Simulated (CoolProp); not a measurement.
A single-stage vapour-compression cycle with the fluid: evaporating at 209.15 K (dew point), condensing at 247.15 K (bubble point), superheat 5 K, subcooling 5 K, compressor efficiency 0.7, no pressure losses. The same conditions are run with several fluids, on thermodynamics alone (safety and materials aside).

Values from CoolProp's reference Helmholtz-energy equation of state of each fluid (R1234yf: Lemmon 2022; R125: Lemmon 2005; R152A: Outcalt 1996; C3F8 (R218): Lemmon 2006; nitrous oxide: Lemmon 2006; carbonyl sulfide: Lemmon 2006).

| fluid | cooling COP | pressure ratio | discharge temperature (K) | refrigerating effect (kJ/kg) | volumetric capacity (kJ/m³) |
|---|---|---|---|---|---|
| R1234yf | 3.44 | 7.15 | 276.7 | ___ | 174 |
| R125 | 3.39 | ___ | 276.4 | ___ | ___ |
| R152A | 3.42 | 8.02 | 313.5 | 315 | 136 |
| C3F8 (R218) | 3.29 | 6.60 | 255.7 | 86.3 | 226 |
| nitrous oxide | 3.18 | 4.15 | ___ | ___ | ___ |
| carbonyl sulfide | 3.33 | 5.41 | 342.3 | 282 | ___ |

**Question.** Some entries are withheld; supply them.

**Answer.** 
- R1234yf, refrigerating effect (kJ/kg): 163
- R125, pressure ratio: 6.20
- R125, refrigerating effect (kJ/kg): 139
- R125, volumetric capacity (kJ/m³): 413
- nitrous oxide, discharge temperature (K): 327.4
- nitrous oxide, refrigerating effect (kJ/kg): 289
- nitrous oxide, volumetric capacity (kJ/m³): 2740
- carbonyl sulfide, volumetric capacity (kJ/m³): 492
